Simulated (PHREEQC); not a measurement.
## Brackish or sea water (model solution)

A made-up water analysis in mmol/kgw, 25 °C, pH 7.36, pe -1.4: Na 540; K 6.82; Ca 26.7; Mg 44.7; Cl 567; S(6) 60; Alkalinity (meq/kgw) 1.05; Br 0.344; Ba 0.02; B 0.279; Zn 0.654; Fe(2) 0.947; Si 0.239.

Valence states are taken as typed.

Equilibrium calculation in PHREEQC: ion-association model, phreeqc.dat.

Each row changes one thing in this solution. Precipitation was switched off in this run.

```
case                                               ionic strength (mol/kgw)  MgSO4 (mol/kgw)  Zn+2 (mol/kgw)  KSO4- (mol/kgw)  ZnCl+ (mol/kgw)  FeCl+ (mol/kgw)  SI of Chalcedony (SiO2)  SI of Gypsum (CaSO4:2H2O)
-------------------------------------------------  ------------------------  ---------------  --------------  ---------------  ---------------  ---------------  -----------------------  -------------------------
as made                                                               0.733           0.0103        0.000380         0.000225         0.000110         0.000103                    +0.02                      +0.03
pH from 7.36 to 7.66 at the same alkalinity                           0.733           0.0103        0.000366         0.000225         0.000106         0.000102                    +0.02                      +0.03
temperature from 25 to 40 °C at the same typed pH                     0.725           0.0123        0.000314         0.000260         0.000164          9.75e-5                    -0.15                      -0.01
Ba from 0.02 to 0.01 mmol/kgw                                         0.733           0.0103        0.000380         0.000225         0.000110         0.000103                    +0.02                      +0.03
Ba from 0.02 to 0.04 mmol/kgw                                         0.733           0.0103        0.000380         0.000225         0.000110         0.000103                    +0.02                      +0.03
```

The ionic strength passes 0.7 mol/kgw, the rough limit of the ion-association models, in every such run. Some of these states are supersaturated (in Barite, Siderite, for instance). Away from 25 °C the constants follow the database's enthalpies or fits; those with neither stay at their 25 °C values.
